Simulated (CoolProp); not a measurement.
CF3OCH3 (HFE-143m) along the isotherm 420 K: Z from the reference equation and from simpler models built on Tc = 377.9 K, pc = 3645 kPa, ω = 0.289; each cubic takes its own stable root.

The numbers come from the reference Helmholtz-energy equation of state, Akasaka 2012 in CoolProp.

| p (kPa) | phase | reference |
|---|---|---|
| 22.8 | gas | 0.9984 |
| 51.8 | gas | 0.9964 |
| 118 | gas | 0.9918 |
| 268 | gas | 0.9812 |
| 611 | gas | 0.9567 |
| 1390 | gas | 0.8987 |
| 3160 | gas | 0.7521 |
| 7200 | supercritical | 0.4147 |

### Question
How far does each simpler model (van der Waals, Redlich-Kwong, Soave-Redlich-Kwong, Peng-Robinson) lie from the reference over these 8 states: mean and median of the absolute difference, and the worst?

### Answer
- van der Waals: mean 1.8 %, median 0.3 %, worst +12.0 % at 420 K and 7200 kPa
- Redlich-Kwong: mean 1.0 %, median 0.0 %, worst +7.7 % at 420 K and 7200 kPa
- Soave-Redlich-Kwong: mean 3.2 %, median 0.2 %, worst +21.0 % at 420 K and 7200 kPa
- Peng-Robinson: mean 1.8 %, median 0.2 %, worst +12.9 % at 420 K and 7200 kPa
